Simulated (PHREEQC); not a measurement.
PHREEQC input (ion-association model, phreeqc.dat):

```
SOLUTION 1
  temp 80
  units mmol/kgw
  pH 7 charge
END
USE solution 1
INCREMENTAL_REACTIONS true
KINETICS 1
  Quartz
    -formula SiO2
    -m0 0.26
    -parms 47 1
  -steps 20000 11700 18500 29400 46400 74000 117000 185000 294000 464000 740000 1.17e+06 1.85e+06 2.94e+06 4.64e+06 7.4e+06
  -cvode true
EQUILIBRIUM_PHASES 1
  CO2(g) -0.5 10
  O2(g) -0.68 10
SELECTED_OUTPUT 1
  -reset false
  -pH true
  -pe true
  -ionic_strength true
  -water true
  -kinetic_reactants Quartz
  -totals C Si C(-4) C(4)
  -molalities H+ H4SiO4 CO3-2 OH- O2 HCO3- CO2 (CO2)2 H3SiO4- H2SiO4-2
  -saturation_indices Quartz
PRINT
  -reset false
END
```

Selected output (columns that matter, 16 of 16 rows; time (s) added in front):

```
time (s)	pH	mu	Si	m_H+	m_H4SiO4	m_OH-	si_Quartz	k_Quartz	dk_Quartz
20000	4.3686	4.3157e-05	1.4146e-06	4.3157e-05	1.4145e-06	6.0752e-09	-2.5527	0.26	-1.4146e-06
31700	4.3686	4.3157e-05	2.2403e-06	4.3157e-05	2.2402e-06	6.0752e-09	-2.353	0.26	-8.257e-07
50200	4.3686	4.3157e-05	3.5431e-06	4.3157e-05	3.543e-06	6.0752e-09	-2.1539	0.26	-1.3028e-06
79600	4.3686	4.3157e-05	5.6065e-06	4.3157e-05	5.6064e-06	6.0752e-09	-1.9546	0.25999	-2.0635e-06
126000	4.3686	4.3157e-05	8.8459e-06	4.3157e-05	8.8458e-06	6.0752e-09	-1.7566	0.25999	-3.2394e-06
200000	4.3686	4.3158e-05	1.3969e-05	4.3157e-05	1.3969e-05	6.0752e-09	-1.5581	0.25999	-5.1229e-06
317000	4.3686	4.3158e-05	2.1961e-05	4.3157e-05	2.1961e-05	6.0752e-09	-1.3616	0.25998	-7.9921e-06
502000	4.3686	4.3158e-05	3.4334e-05	4.3158e-05	3.4333e-05	6.0752e-09	-1.1676	0.25997	-1.2373e-05
796000	4.3686	4.3158e-05	5.3348e-05	4.3158e-05	5.3347e-05	6.0752e-09	-0.9762	0.25995	-1.9014e-05
1.26e+06	4.3686	4.3158e-05	8.1809e-05	4.3158e-05	8.1808e-05	6.0751e-09	-0.7905	0.25992	-2.8461e-05
2e+06	4.3686	4.3158e-05	0.00012354	4.3158e-05	0.00012353	6.0751e-09	-0.6115	0.25988	-4.1727e-05
3.17e+06	4.3686	4.3159e-05	0.00018128	4.3158e-05	0.00018127	6.075e-09	-0.445	0.25982	-5.7739e-05
5.02e+06	4.3686	4.3159e-05	0.00025527	4.3159e-05	0.00025526	6.075e-09	-0.2963	0.25974	-7.399e-05
7.96e+06	4.3686	4.316e-05	0.00033962	4.316e-05	0.00033962	6.0749e-09	-0.1723	0.25966	-8.4351e-05
1.26e+07	4.3686	4.316e-05	0.00041869	4.316e-05	0.00041869	6.0748e-09	-0.0814	0.25958	-7.9068e-05
2e+07	4.3686	4.3161e-05	0.00047441	4.316e-05	0.0004744	6.0747e-09	-0.0271	0.25953	-5.5716e-05
```

Species that the database lacks are ignored. Constants without temperature data keep their 25 °C values here.
